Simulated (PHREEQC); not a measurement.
Predominance of Fe at 25 °C: total Fe 1e-05 mol/kgw, in an inert sodium salt; pH is set by adding NaOH or an inert acid, and the ionic strength runs from 0.0010 to 0.53 mol/kgw over the map. No CO2 enters from the air. The second axis is log10 of total S(6) in mol/kgw; Fe is present as Fe(3), under 0.21 atm of O2. Only these solids could form: Goethite, Jarosite-Na.  Each point names the form that holds most of the Fe.

The numbers come from PHREEQC with the ion-association model, wateq4f.dat.

```
log total S(6) | pH from 1 to 9 in steps of 0.5
  -0.9 | 3 3 3 1 1 1 1 1 1 1 1 1 1 1 1 1 1
 -1.32 | 3 3 3 1 1 1 1 1 1 1 1 1 1 1 1 1 1
 -1.73 | 3 3 3 1 1 1 1 1 1 1 1 1 1 1 1 1 1
 -2.15 | 2 3 1 1 1 1 1 1 1 1 1 1 1 1 1 1 1
 -2.57 | 2 3 1 1 1 1 1 1 1 1 1 1 1 1 1 1 1
 -2.98 | 2 2 1 1 1 1 1 1 1 1 1 1 1 1 1 1 1
  -3.4 | 2 2 1 1 1 1 1 1 1 1 1 1 1 1 1 1 1
 -3.82 | 2 2 1 1 1 1 1 1 1 1 1 1 1 1 1 1 1
 -4.23 | 2 2 1 1 1 1 1 1 1 1 1 1 1 1 1 1 1
 -4.65 | 2 2 1 1 1 1 1 1 1 1 1 1 1 1 1 1 1
 -5.07 | 2 2 1 1 1 1 1 1 1 1 1 1 1 1 1 1 1
 -5.48 | 2 2 1 1 1 1 1 1 1 1 1 1 1 1 1 1 1
  -5.9 | 2 2 1 1 1 1 1 1 1 1 1 1 1 1 1 1 1
```

Key: 1 = Goethite (solid), 2 = Fe+3, 3 = FeSO4+.

Phases and species missing from the database can't appear, and slow reactions may keep a real system off this map.
